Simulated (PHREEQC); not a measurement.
Part of a PHREEQC output (ion-association model, phreeqc.dat) (species under 1e-09 mol/kgw left out):

```
Initial solution 1.

-----------------------------Solution composition------------------------------

	Elements           Molality       Moles

	Cl                3.200e-01   3.200e-01
	F                 5.800e-02   5.800e-02
	Si                7.500e-03   7.500e-03

----------------------------Description of solution----------------------------

                                       pH  =   0.597      Charge balance
                                       pe  =   4.000
    Specific Conductance (µS/cm,  65°C)  = 210551
                        Density (g/cm³)  =   0.98700
                               Volume (L)  =   1.02652
                        Activity of water  =   0.988
                 Ionic strength (mol/kgw)  =   3.357e-01
                       Mass of water (kg)  =   1.000e+00
                 Total alkalinity (eq/kg)  =  -3.780e-01
                       Temperature (°C)  =  65.00
                  Electrical balance (eq)  =   3.525e-14
 Percent error, 100*(Cat-|An|)/(Cat+|An|)  =   0.00
                               Iterations  =  12
                                  Total H  = 1.113788e+02
                                  Total O  = 5.551538e+01

----------------------------Distribution of species----------------------------

                                               Log       Log       Log    mole V
   Species          Molality    Activity  Molality  Activity     Gamma  cm³/mol

   H+              3.305e-01   2.528e-01    -0.481    -0.597    -0.116      0.00
   H2O             5.551e+01   9.884e-01     1.744    -0.005     0.000     18.37
Cl            3.200e-01
   Cl-             3.200e-01   2.105e-01    -0.495    -0.677    -0.182     18.63
F             5.800e-02
   HF              2.668e-02   2.883e-02    -1.574    -1.540     0.034     13.65
   SiF6-2          5.208e-03   1.169e-03    -2.283    -2.932    -0.649     45.75
   F-              5.442e-05   3.511e-05    -4.264    -4.455    -0.190     -1.22
   HF2-            6.237e-06   4.448e-06    -5.205    -5.352    -0.147     23.31
Si            7.500e-03
   SiF6-2          5.208e-03   1.169e-03    -2.283    -2.932    -0.649     45.75
   H4SiO4          2.292e-03   2.476e-03    -2.640    -2.606     0.034     49.88

------------------------------Saturation indices-------------------------------

  Phase               SI** log IAP   log K(338 K,   1 atm)

  Chalcedony        0.55     -2.60   -3.14  SiO2
  H2(g)            -9.36    -12.50   -3.14  H2
  H2O(g)           -0.62     -0.01    0.61  H2O
  O2(g)           -52.94    -56.01   -3.08  O2
  Quartz            0.86     -2.60   -3.46  SiO2
  SiO2(a)          -0.17     -2.60   -2.42  SiO2

**For a gas, SI = log10(fugacity). Fugacity = pressure * phi / 1 atm.
  For ideal gases, phi = 1.
```

Task: What share of the F does its main species hold, and what mean charge does dissolved F carry?

Result: SiF6-2 holds 54 % of the F; over all its species the charge per F is -0.18.

No solid was allowed to form. Saturation is exceeded, for instance for Quartz (slow to form), Chalcedony (slow to form); the values hold only as long as no solid forms. Complexes and solids missing from the database can't appear. Constants without temperature data keep their 25 °C values here. SiF6-2 is the database's only silicon fluoride. Rows of some solids may be left out of the saturation table. The pe isn't typed and stays at its default of 4, so the indices of metals, sulfur and redox gases mean little. Solids whose constants lack an enthalpy keep their 25 °C log K in the table.
